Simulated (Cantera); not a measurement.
Charge: 1 mol Ti(OiPr)4, 0.41 mol NH3, 260 mol N2, 0.079 mol C3H8, at 0.000270 bar.

Cantera equilibrium calculation (NASA polynomials, part measured and part estimated; ideal gas, pure solids and liquids). Candidate condensed phases: C, C6H6, C7H8, C8H18, H2O, Ti, TiC, TiN, TiO, TiO2, Ti2O3, Ti3O5, Ti4O7; 139 gas species. The feed counts by its element totals alone. TiN, TiC: taken at fixed stoichiometry. Condensed phases not in the tables: solid solutions among these carbides, nitrides and lower oxides. Kinetics and transport are ignored.

x: gas mole fraction; n: condensed amount in mol.

```json
[
 {"T (K)": "1048", "x N2": "0.932", "x H2": "0.0536", "x CO": "0.0144", "x H": "1.09e-7", "x HCN": "2.41e-6", "n C(graphite)": "8.24", "n TiN(s)": "1.00", "n TiC(s)": "0"},
 {"T (K)": "1098", "x N2": "0.932", "x H2": "0.0536", "x CO": "0.0144", "x H": "3.48e-7", "x HCN": "4.84e-6", "n C(graphite)": "8.24", "n TiN(s)": "1.00", "n TiC(s)": "0"},
 {"T (K)": "1148", "x N2": "0.932", "x H2": "0.0536", "x CO": "0.0144", "x H": "1.01e-6", "x HCN": "9.12e-6", "n C(graphite)": "8.23", "n TiN(s)": "1.00", "n TiC(s)": "0"},
 {"T (K)": "1198", "x N2": "0.932", "x H2": "0.0536", "x CO": "0.0144", "x H": "2.68e-6", "x HCN": "1.63e-5", "n C(graphite)": "8.23", "n TiN(s)": "1.00", "n TiC(s)": "0"},
 {"T (K)": "1248", "x N2": "0.932", "x H2": "0.0536", "x CO": "0.0144", "x H": "6.58e-6", "x HCN": "2.78e-5", "n C(graphite)": "8.23", "n TiN(s)": "1.00", "n TiC(s)": "0"},
 {"T (K)": "1298", "x N2": "0.932", "x H2": "0.0536", "x CO": "0.0144", "x H": "?", "x HCN": "?", "n C(graphite)": "8.22", "n TiN(s)": "1.00", "n TiC(s)": "0"},
 {"T (K)": "1348", "x N2": "0.932", "x H2": "0.0534", "x CO": "0.0143", "x H": "3.25e-5", "x HCN": "7.15e-5", "n C(graphite)": "7.22", "n TiN(s)": "0", "n TiC(s)": "1.00"},
 {"T (K)": "1398", "x N2": "0.932", "x H2": "0.0534", "x CO": "0.0143", "x H": "?", "x HCN": "?", "n C(graphite)": "7.21", "n TiN(s)": "0", "n TiC(s)": "1.00"},
 {"T (K)": "1448", "x N2": "0.932", "x H2": "0.0533", "x CO": "0.0143", "x H": "0.000130", "x HCN": "0.000161", "n C(graphite)": "7.19", "n TiN(s)": "0", "n TiC(s)": "1.00"},
 {"T (K)": "1498", "x N2": "0.932", "x H2": "0.0532", "x CO": "0.0143", "x H": "0.000241", "x HCN": "0.000232", "n C(graphite)": "7.17", "n TiN(s)": "0", "n TiC(s)": "1.00"},
 {"T (K)": "1548", "x N2": "0.932", "x H2": "0.0531", "x CO": "0.0143", "x H": "0.000432", "x HCN": "0.000326", "n C(graphite)": "7.14", "n TiN(s)": "0", "n TiC(s)": "1.00"},
 {"T (K)": "1598", "x N2": "0.932", "x H2": "0.0529", "x CO": "0.0143", "x H": "0.000745", "x HCN": "0.000449", "n C(graphite)": "7.11", "n TiN(s)": "0", "n TiC(s)": "1.00"},
 {"T (K)": "1648", "x N2": "0.931", "x H2": "0.0525", "x CO": "0.0143", "x H": "0.00124", "x HCN": "0.000604", "n C(graphite)": "7.06", "n TiN(s)": "0", "n TiC(s)": "1.00"}
]
```

Problem. Complete the blanks.

Solution. 
- 1398, x H: 6.65e-5
- 1398, x HCN: 0.000109
- 1298, x H: 1.51e-5
- 1298, x HCN: 4.54e-5
